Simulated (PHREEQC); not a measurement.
PHREEQC input (Pitzer model, pitzer.dat):

```
SOLUTION 1
  temp 73
  units mol/kgw
  pH 7 charge
  Na 1.696
  S(6) 0.098
  Si 0.00066
END
```

Output (species under 1e-08 mol/kgw left out):

```
Initial solution 1.

-----------------------------Solution composition------------------------------

	Elements           Molality       Moles

	Na                1.696e+00   1.696e+00
	S(6)              9.800e-02   9.800e-02
	Si                6.600e-04   6.600e-04

----------------------------Description of solution----------------------------

                                       pH  =  12.773      Charge balance
                                       pe  =   4.000
    Specific Conductance (µS/cm,  73°C)  = 464422
                        Density (g/cm³)  =   1.04485
                               Volume (L)  =   1.02786
                        Activity of water  =   0.944
                 Ionic strength (mol/kgw)  =   1.795e+00
                       Mass of water (kg)  =   1.000e+00
                 Total alkalinity (eq/kg)  =   1.500e+00
                       Temperature (°C)  =  73.00
                  Electrical balance (eq)  =  -4.707e-11
 Percent error, 100*(Cat-|An|)/(Cat+|An|)  =  -0.00
                               Iterations  =  22
                         Gamma iterations  =   5
                      Osmotic coefficient  =   0.96724
                         Density of water  =   0.97602
                                  Total H  = 1.125124e+02
                                  Total O  = 5.739954e+01

----------------------------Distribution of species----------------------------

                                                    MacInnes  MacInnes
                                MacInnes       Log       Log       Log    mole V
   Species          Molality    Activity  Molality  Activity     Gamma  cm³/mol

   OH-             1.499e+00   1.045e+00     0.176     0.019    -0.156     -0.44
   H2O             5.551e+01   9.442e-01     1.744    -0.025     0.000     18.46
Na            1.696e+00
   Na+             1.696e+00   1.055e+00     0.229     0.023    -0.206      1.11
S(6)          9.800e-02
   SO4-2           9.800e-02   4.646e-03    -1.009    -2.333    -1.324     21.02
Si            6.600e-04
   H2SiO4-2        6.537e-04   1.059e-05    -3.185    -4.975    -1.791     (0)
   H3SiO4-         6.330e-06   2.490e-06    -5.199    -5.604    -0.405     29.57

------------------------------Saturation indices-------------------------------

  Phase               SI** log IAP   log K(346 K,   1 atm)

  Chalcedony       -5.97     -9.04   -3.07  SiO2
  H2O(g)           -0.48     -0.02    0.46  H2O
  Mirabilite       -2.65     -2.54    0.11  Na2SO4:10H2O
  Quartz           -5.67     -9.04   -3.37  SiO2
  SiO2(a)          -6.72     -9.04   -2.32  SiO2
  Thenardite       -1.74     -2.29   -0.55  Na2SO4

**For a gas, SI = log10(fugacity). Fugacity = pressure * phi / 1 atm.
  For ideal gases, phi = 1.
```

This is a speciation only: nothing precipitates in the calculation. In brines, pH and single-ion activities rest on the MacInnes convention. Constants without temperature data keep their 25 °C values here. Rows of some solids may be left out of the saturation table. The pe isn't typed and stays at its default of 4, so the indices of metals, sulfur and redox gases mean little. Solids whose constants lack an enthalpy keep their 25 °C log K in the table.
